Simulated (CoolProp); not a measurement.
A single-stage vapour-compression cycle with the fluid: evaporating at 223.15 K (dew point), condensing at 293.15 K (bubble point), superheat 2 K, subcooling 2 K, compressor efficiency 0.75, no pressure losses. The same conditions are run with several fluids, on thermodynamics alone (safety and materials aside).

Model: reference Helmholtz-energy equation of state of each fluid (1-butene: Lemmon 2005; R410A: Lemmon 2003; fluoroethane (R161): Wu 2012; R13: Platzer 1990; nitrous oxide: Lemmon 2006; hydrogen sulfide: Lemmon 2006), in CoolProp. The equations of Platzer and Polt are older, rougher fits. Blends and air are pseudo-pure fits.

```csv
fluid,cooling COP,pressure ratio,discharge temperature (K),refrigerating effect (kJ/kg),volumetric capacity (kJ/m³)
1-butene,1.85,20.4,336.8,288,109
R410A,1.70,13.3,364.1,173,764
fluoroethane (R161),1.81,14.6,367.9,300,433
R13,1.19,7.60,328.3,55.4,1450
nitrous oxide,1.42,7.80,393.7,187,3140
hydrogen sulfide,1.75,10.7,454.8,396,1240
```
